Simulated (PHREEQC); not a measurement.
Consider water at 20 °C with 2.6 mmol/kgw TMAH and 0.25 mmol/kgw Na2HAsO4. Closed to the air; pH follows from the charge balance.

Equilibrium calculation in PHREEQC: ion-association model, wateq4f.dat.

Precipitation was switched off in this run.

Problem. Predict the pH, ionic strength.

Solution. pH 11.53; ionic strength 0.00359 mol/kgw.

Problem. In which forms is As present?

Solution. HAsO4-2 52 %, AsO4-3 48 % of the As.

(CH3)4N+ isn't in the database: it is added as a free cation with an ion size of 4 Å.
